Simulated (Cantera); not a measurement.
What does this Cantera script print?

```python
import numpy as np
import cantera as ct

gas_names = """
    O2 H2O
""".split()
cond_names = """
    Fe(c) FeO(s) Fe(OH)2(s) Fe(OH)3(s) Fe2O3(s) Fe3O4(s)
""".split()


# ... load() reads the species with a 1 bar reference pressure and builds the phases ...
species = {s.name: s for s in load("nasa_gas.yaml", gas_names) + load("nasa_condensed.yaml", cond_names)}
T = 1300
g = {n: (s.thermo.h(T) - T * s.thermo.s(T)) / (ct.gas_constant * T * np.log(10)) for n, s in species.items()}
valid = cond_names  # the entries whose range holds T


def stable(la, lb):
    # potentials (over RT ln 10) of the two non-metals from log10 p(O2) and log10 p(H2O) in bar
    mu = {}
    mu["O"] = (g["O2"] + la) / 2
    mu["H"] = (g["H2O"] + lb - 1 * mu["O"]) / 2
    cost = {}
    for n in valid:
        c = species[n].composition
        cost[n] = (g[n] - sum(c.get(e, 0) * m for e, m in mu.items())) / c["Fe"]
    return min(cost, key=cost.get)


results = []
for lb in [1, -0.1, -1.3, -2.4, -3.6, -4.7, -5.9, -7, -8.1, -9.3, -10.4, -11.6, -12.7, -13.9, -15]:
    row = [stable(la, lb) for la in [-18, -17.1, -16.2, -15.3, -14.4, -13.5, -12.6, -11.7, -10.8, -9.9, -9, -8.1, -7.2, -6.3, -5.4, -4.5, -3.6, -2.7, -1.8, -0.9, 0]]
    results.append(row)
    print(f"{lb:6.1f}  " + " ".join(f"{valid.index(n):x}" for n in row))
print("key: " + ", ".join(f"{i:x} {n}" for i, n in enumerate(valid)))
```

Result:

```
   1.0  0 0 0 0 1 1 1 1 5 5 5 5 5 5 5 4 4 4 4 4 4
  -0.1  0 0 0 0 1 1 1 1 5 5 5 5 5 5 5 4 4 4 4 4 4
  -1.3  0 0 0 0 1 1 1 1 5 5 5 5 5 5 5 4 4 4 4 4 4
  -2.4  0 0 0 0 1 1 1 1 5 5 5 5 5 5 5 4 4 4 4 4 4
  -3.6  0 0 0 0 1 1 1 1 5 5 5 5 5 5 5 4 4 4 4 4 4
  -4.7  0 0 0 0 1 1 1 1 5 5 5 5 5 5 5 4 4 4 4 4 4
  -5.9  0 0 0 0 1 1 1 1 5 5 5 5 5 5 5 4 4 4 4 4 4
  -7.0  0 0 0 0 1 1 1 1 5 5 5 5 5 5 5 4 4 4 4 4 4
  -8.1  0 0 0 0 1 1 1 1 5 5 5 5 5 5 5 4 4 4 4 4 4
  -9.3  0 0 0 0 1 1 1 1 5 5 5 5 5 5 5 4 4 4 4 4 4
 -10.4  0 0 0 0 1 1 1 1 5 5 5 5 5 5 5 4 4 4 4 4 4
 -11.6  0 0 0 0 1 1 1 1 5 5 5 5 5 5 5 4 4 4 4 4 4
 -12.7  0 0 0 0 1 1 1 1 5 5 5 5 5 5 5 4 4 4 4 4 4
 -13.9  0 0 0 0 1 1 1 1 5 5 5 5 5 5 5 4 4 4 4 4 4
 -15.0  0 0 0 0 1 1 1 1 5 5 5 5 5 5 5 4 4 4 4 4 4
key: 0 Fe(c), 1 FeO(s), 2 Fe(OH)2(s), 3 Fe(OH)3(s), 4 Fe2O3(s), 5 Fe3O4(s)
```

Cantera with NASA thermochemical tables; ideal gases at 1 bar, condensed phases pure. FeO: taken at fixed stoichiometry. Part of the grid cannot be reached: there another gas would pass 10 bar, or a non-metal would condense.
